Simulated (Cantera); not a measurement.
Feed: 1 mol CH₃F, 0.64 mol Si, 0.19 mol H₂, held at 3300 K and 4.70 mbar.

Method: chemical equilibrium by Gibbs-energy minimisation in Cantera with the NASA 1993 tables (ideal gas, pure condensed phases). The tables' values for SiF, SiF₂, SiF₃ are old estimates; treat these amounts as uncertain. Rates play no part.

```tsv
species	before	after
H	0.579	0.893
H₂	0.0118	0.0281
HF	0.116	0.0248
Si	0.0958	0.0204
SiF	0.0185	0.000547
SiC₂	0.0131	0.000491
C₃	0.0360	0.00266
F	0.0577	0.00800
C₂	0.0125	0.00220
C	0.0447	0.0188
SiF₃	0.000319	1.81e-7
SiF₂	0.00832	3.41e-5
C₅	0.000145	1.88e-6
Si₂C	2.02e-5	3.84e-7
C₄	8.28e-5	2.56e-6
CF	0.00363	0.000211
```
Gas species are given as mole fractions.

Problem. Which change was made?
A) temperature from 3300 K to 3375 K
B) H₂ from 0.19 to 13 mol
C) Si from 0.64 to 0.3 mol
D) temperature from 3300 K to 1398 K

Solution. B, H₂ from 0.19 to 13 mol. The tables' values for SiF, SiF₂ are old estimates; treat these amounts as uncertain
